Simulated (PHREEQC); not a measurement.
PHREEQC input (ion-association model, wateq4f.dat):

```
SOLUTION 1
  temp 25
  units mmol/kgw
  pH 7 charge
  F 3.54
  Cs 1.6
  Si 0.04
  N(-3) 0.08
  Cl 15
END
```

Output (species under 1e-08 mol/kgw left out):

```
Initial solution 1.

-----------------------------Solution composition------------------------------

	Elements           Molality       Moles

	Cl                1.500e-02   1.500e-02
	Cs                1.600e-03   1.600e-03
	F                 3.540e-03   3.540e-03
	N(-3)             8.000e-05   8.000e-05
	Si                4.000e-05   4.000e-05

----------------------------Description of solution----------------------------

                                       pH  =   1.914      Charge balance
                                       pe  =   4.000
                        Activity of water  =   0.999
                 Ionic strength (mol/kgw)  =   1.527e-02
                       Mass of water (kg)  =   1.000e+00
                 Total alkalinity (eq/kg)  =  -1.686e-02
                       Temperature (°C)  =  25.00
                  Electrical balance (eq)  =  -6.877e-17
 Percent error, 100*(Cat-|An|)/(Cat+|An|)  =  -0.00
                               Iterations  =  14
                                  Total H  = 1.110296e+02
                                  Total O  = 5.550628e+01

----------------------------Distribution of species----------------------------

                                               Log       Log       Log    mole V
   Species          Molality    Activity  Molality  Activity     Gamma  cm³/mol

   H+              1.357e-02   1.220e-02    -1.868    -1.914    -0.046      0.00
   H2O             5.551e+01   9.994e-01     1.744    -0.000     0.000     18.07
Cl            1.500e-02
   Cl-             1.500e-02   1.322e-02    -1.824    -1.879    -0.055     (0)
Cs            1.600e-03
   Cs+             1.600e-03   1.414e-03    -2.796    -2.850    -0.054     (0)
F             3.540e-03
   HF              3.146e-03   3.157e-03    -2.502    -2.501     0.002     (0)
   F-              1.960e-04   1.726e-04    -3.708    -3.763    -0.055     (0)
   H2F2            2.588e-05   2.597e-05    -4.587    -4.586     0.002     (0)
   SiF6-2          2.362e-05   1.458e-05    -4.627    -4.836    -0.210     (0)
   HF2-            2.374e-06   2.090e-06    -5.625    -5.680    -0.055     (0)
N(-3)         8.000e-05
   NH4+            8.000e-05   7.069e-05    -4.097    -4.151    -0.054     (0)
Si            4.000e-05
   SiF6-2          2.362e-05   1.458e-05    -4.627    -4.836    -0.210     (0)
   H4SiO4          1.638e-05   1.644e-05    -4.786    -4.784     0.002     (0)

------------------------------Saturation indices-------------------------------

  Phase               SI** log IAP   log K(298 K,   1 atm)

  Chalcedony       -1.23     -4.78   -3.55  SiO2
  Cristobalite     -1.20     -4.78   -3.59  SiO2
  H2(g)           -11.83    -14.98   -3.15  H2
  H2O(g)           -1.51     -0.00    1.51  H2O
  NH3(g)          -13.25    -11.48    1.77  NH3
  O2(g)           -59.53    -62.43   -2.89  O2
  Quartz           -0.80     -4.78   -3.98  SiO2
  Silicagel        -1.77     -4.78   -3.02  SiO2
  SiO2(a)          -2.07     -4.78   -2.71  SiO2

**For a gas, SI = log10(fugacity). Fugacity = pressure * phi / 1 atm.
  For ideal gases, phi = 1.
```

Precipitation was switched off in this run. Complexes and solids missing from the database can't appear. SiF6-2 is the database's only silicon fluoride. Rows of some solids may be left out of the saturation table. The pe isn't typed and stays at its default of 4, so the indices of metals, sulfur and redox gases mean little.
